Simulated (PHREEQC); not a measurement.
PHREEQC input (ion-association model, wateq4f.dat):

```
SOLUTION 1
  temp 25
  units mmol/kgw
  pH 7 charge
  F 0.13
  S(6) 0.0089
  Cu(2) 0.0089
END
```

Output (species under 1e-10 mol/kgw left out):

```
Initial solution 1.

-----------------------------Solution composition------------------------------

	Elements           Molality       Moles

	Cu(2)             8.900e-06   8.900e-06
	F                 1.300e-04   1.300e-04
	S(6)              8.900e-06   8.900e-06

----------------------------Description of solution----------------------------

                                       pH  =   3.958      Charge balance
                                       pe  =   4.000
                        Activity of water  =   1.000
                 Ionic strength (mol/kgw)  =   1.471e-04
                       Mass of water (kg)  =   1.000e+00
                 Total alkalinity (eq/kg)  =  -1.300e-04
                       Temperature (°C)  =  25.00
                  Electrical balance (eq)  =   4.780e-14
 Percent error, 100*(Cat-|An|)/(Cat+|An|)  =   0.00
                               Iterations  =   9
                                  Total H  = 1.110126e+02
                                  Total O  = 5.550625e+01

----------------------------Distribution of species----------------------------

                                               Log       Log       Log    mole V
   Species          Molality    Activity  Molality  Activity     Gamma  cm³/mol

   H+              1.117e-04   1.102e-04    -3.952    -3.958    -0.006      0.00
   H2O             5.551e+01   1.000e+00     1.744    -0.000     0.000     18.07
Cu(2)         8.900e-06
   Cu+2            8.868e-06   8.388e-06    -5.052    -5.076    -0.024     (0)
   CuF+            1.706e-08   1.682e-08    -7.768    -7.774    -0.006     (0)
   CuSO4           1.424e-08   1.424e-08    -7.846    -7.846     0.000     (0)
   CuOH+           7.721e-10   7.614e-10    -9.112    -9.118    -0.006     (0)
F             1.300e-04
   F-              1.118e-04   1.102e-04    -3.952    -3.958    -0.006     (0)
   HF              1.821e-05   1.821e-05    -4.740    -4.740     0.000     (0)
   CuF+            1.706e-08   1.682e-08    -7.768    -7.774    -0.006     (0)
   HF2-            7.808e-09   7.699e-09    -8.107    -8.114    -0.006     (0)
   H2F2            8.639e-10   8.639e-10    -9.064    -9.064     0.000     (0)
S(6)          8.900e-06
   SO4-2           8.795e-06   8.317e-06    -5.056    -5.080    -0.024     (0)
   HSO4-           9.034e-08   8.909e-08    -7.044    -7.050    -0.006     (0)
   CuSO4           1.424e-08   1.424e-08    -7.846    -7.846     0.000     (0)

------------------------------Saturation indices-------------------------------

  Phase               SI** log IAP   log K(298 K,   1 atm)

  Antlerite       -12.77     -4.48    8.29  Cu3(OH)4SO4
  Brochantite     -16.98     -1.64   15.34  Cu4(OH)6SO4
  Chalcanthite     -7.52    -10.16   -2.64  CuSO4:5H2O
  Cu(OH)2          -5.80      2.84    8.64  Cu(OH)2
  CuF2            -12.37    -12.99   -0.62  CuF2
  CuF2:2H2O        -8.44    -12.99   -4.55  CuF2:2H2O
  CuOCuSO4        -18.85     -7.32   11.53  CuO:CuSO4
  CuSO4           -13.17    -10.16    3.01  CuSO4
  H2(g)           -15.92    -19.07   -3.15  H2
  H2O(g)           -1.51     -0.00    1.51  H2O
  Langite         -18.43     -1.64   16.79  Cu4(OH)6SO4:H2O
  O2(g)           -51.36    -54.25   -2.89  O2
  Tenorite         -4.78      2.84    7.62  CuO

**For a gas, SI = log10(fugacity). Fugacity = pressure * phi / 1 atm.
  For ideal gases, phi = 1.
```

No solid was allowed to form. Rows of some solids may be left out of the saturation table. The pe isn't typed and stays at its default of 4, so the indices of metals, sulfur and redox gases mean little.
